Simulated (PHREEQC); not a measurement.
A solution holds 0.018 mol/kgw HCl, 0.0012 mol/kgw FeSO4 and 0.0012 mol/kgw MgSO4, at 25 °C and 300 atm. Closed to the air; pH follows from the charge balance.

Model: Pitzer model, pitzer.dat, run in PHREEQC.

Give the saturation index SI = log(IAP/K) of Epsomite (MgSO4:7H2O), Hexahydrite (MgSO4:6H2O), before anything precipitates. Which could form?

Epsomite -4.61; Hexahydrite -4.90. All of them are undersaturated. (pH 1.83.)

Under pressure, the constants of complexes without a molar volume in the database are unreliable.
